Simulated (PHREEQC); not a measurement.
Part of a PHREEQC output (ion-association model, phreeqc.dat) (species under 1e-09 mol/kgw left out):

```
Initial solution 1.

-----------------------------Solution composition------------------------------

	Elements           Molality       Moles

	Cl                1.400e-02   1.400e-02
	F                 1.750e-02   1.750e-02
	Na                1.700e-02   1.700e-02

----------------------------Description of solution----------------------------

                                       pH  =   2.718      Charge balance
                                       pe  =   4.000
    Specific Conductance (µS/cm,  25°C)  = 2670
                        Density (g/cm³)  =   0.99789
                               Volume (L)  =   1.00335
                        Activity of water  =   0.999
                 Ionic strength (mol/kgw)  =   1.911e-02
                       Mass of water (kg)  =   1.000e+00
                 Total alkalinity (eq/kg)  =  -1.450e-02
                       Temperature (°C)  =  25.00
                  Electrical balance (eq)  =   1.838e-12
 Percent error, 100*(Cat-|An|)/(Cat+|An|)  =   0.00
                               Iterations  =   7
                                  Total H  = 1.110269e+02
                                  Total O  = 5.550622e+01

----------------------------Distribution of species----------------------------

                                               Log       Log       Log    mole V
   Species          Molality    Activity  Molality  Activity     Gamma  cm³/mol

   H+              2.147e-03   1.913e-03    -2.668    -2.718    -0.050      0.00
   H2O             5.551e+01   9.991e-01     1.744    -0.000     0.000     18.07
Cl            1.400e-02
   Cl-             1.400e-02   1.219e-02    -1.854    -1.914    -0.060     18.17
F             1.750e-02
   HF              1.213e-02   1.218e-02    -1.916    -1.914     0.002     12.50
   F-              4.883e-03   4.245e-03    -2.311    -2.372    -0.061     -1.21
   HF2-            2.273e-04   1.984e-04    -3.643    -3.703    -0.059     22.16
   NaF             3.611e-05   3.627e-05    -4.442    -4.441     0.002      7.26
Na            1.700e-02
   Na+             1.696e-02   1.485e-02    -1.770    -1.828    -0.058     -1.33
   NaF             3.611e-05   3.627e-05    -4.442    -4.441     0.002      7.26

------------------------------Saturation indices-------------------------------

  Phase               SI** log IAP   log K(298 K,   1 atm)

  H2(g)           -13.49    -16.59   -3.10  H2
  H2O(g)           -1.50     -0.00    1.50  H2O
  Halite           -5.31     -3.74    1.57  NaCl
  O2(g)           -56.32    -59.21   -2.89  O2

**For a gas, SI = log10(fugacity). Fugacity = pressure * phi / 1 atm.
  For ideal gases, phi = 1.
```

**Question.** What share of the F does its main species hold, and what mean charge does dissolved F carry?

**Answer.** HF holds 69 % of the F; over all its species the charge per F is -0.29.

Precipitation was switched off in this run. Species that the database lacks are ignored. Rows of some solids may be left out of the saturation table. The pe isn't typed and stays at its default of 4, so the indices of metals, sulfur and redox gases mean little.
